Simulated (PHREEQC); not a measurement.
PHREEQC input (Pitzer model, pitzer.dat):

```
SOLUTION 1
  temp 35
  units mol/kgw
  pH 7 charge
  S(6) 0.25
  Na 0.512
  C(4) 0.012
  Br 1.2
  K 1.2
END
```

Output:

```
Initial solution 1.

-----------------------------Solution composition------------------------------

	Elements           Molality       Moles

	Br                1.200e+00   1.200e+00
	C(4)              1.200e-02   1.200e-02
	K                 1.200e+00   1.200e+00
	Na                5.120e-01   5.120e-01
	S(6)              2.500e-01   2.500e-01

----------------------------Description of solution----------------------------

                                       pH  =   7.710      Charge balance
                                       pe  =   4.000
    Specific Conductance (µS/cm,  35°C)  = 147903
                        Density (g/cm³)  =   1.11670
                               Volume (L)  =   1.05607
                        Activity of water  =   0.952
                 Ionic strength (mol/kgw)  =   1.962e+00
                       Mass of water (kg)  =   1.000e+00
                 Total alkalinity (eq/kg)  =   1.200e-02
                       Total CO2 (mol/kg)  =   1.200e-02
                       Temperature (°C)  =  35.00
                  Electrical balance (eq)  =   3.215e-10
 Percent error, 100*(Cat-|An|)/(Cat+|An|)  =   0.00
                               Iterations  =  13
                         Gamma iterations  =   4
                      Osmotic coefficient  =   0.86912
                         Density of water  =   0.99403
                                  Total H  = 1.110241e+02
                                  Total O  = 5.654203e+01

----------------------------Distribution of species----------------------------

                                                    MacInnes  MacInnes
                                MacInnes       Log       Log       Log    mole V
   Species          Molality    Activity  Molality  Activity     Gamma  cm³/mol

   OH-             1.728e-06   1.021e-06    -5.762    -5.991    -0.228     -0.29
   H+              2.394e-08   1.948e-08    -7.621    -7.710    -0.089      0.00
   H2O             5.551e+01   9.515e-01     1.744    -0.022     0.000     18.12
Br            1.200e+00
   Br-             1.200e+00   7.209e-01     0.079    -0.142    -0.221     26.15
C(4)          1.200e-02
   HCO3-           1.163e-02   5.810e-03    -1.934    -2.236    -0.301     29.59
   CO2             1.857e-04   2.372e-04    -3.731    -3.625     0.106     34.92
   CO3-2           1.840e-04   1.629e-05    -3.735    -4.788    -1.053      3.11
K             1.200e+00
   K+              1.200e+00   6.578e-01     0.079    -0.182    -0.261     10.53
Na            5.120e-01
   Na+             5.120e-01   3.174e-01    -0.291    -0.498    -0.208      0.44
S(6)          2.500e-01
   SO4-2           2.500e-01   1.121e-02    -0.602    -1.950    -1.348     21.86
   HSO4-           5.842e-08   2.760e-08    -7.233    -7.559    -0.326     42.01

------------------------------Saturation indices-------------------------------

  Phase               SI** log IAP   log K(308 K,   1 atm)

  Arcanite         -0.55     -2.31   -1.76  K2SO4
  Burkeite        -10.91    -11.68   -0.77  Na6CO3(SO4)2
  CO2(g)           -2.05     -3.62   -1.58  CO2
  Glaserite        -1.28     -4.94   -3.66  NaK3(SO4)2
  H2O(g)           -1.28     -0.02    1.26  H2O
  Kalicinite       -2.74    -12.68   -9.94  KHCO3
  Mirabilite       -2.32     -3.16   -0.84  Na2SO4:10H2O
  Misenite        -50.56    -61.37  -10.81  K8H6(SO4)7
  Nahcolite        -2.25    -13.00  -10.74  NaHCO3
  Natron           -5.18     -6.00   -0.82  Na2CO3:10H2O
  Thenardite       -2.60     -2.95   -0.35  Na2SO4
  Trona            -7.44    -18.83  -11.38  Na3H(CO3)2:2H2O

**For a gas, SI = log10(fugacity). Fugacity = pressure * phi / 1 atm.
  For ideal gases, phi = 1.
```

Precipitation was switched off in this run. In brines, pH and single-ion activities rest on the MacInnes convention. Rows of some solids may be left out of the saturation table. The pe isn't typed and stays at its default of 4, so the indices of metals, sulfur and redox gases mean little. Solids whose constants lack an enthalpy keep their 25 °C log K in the table.
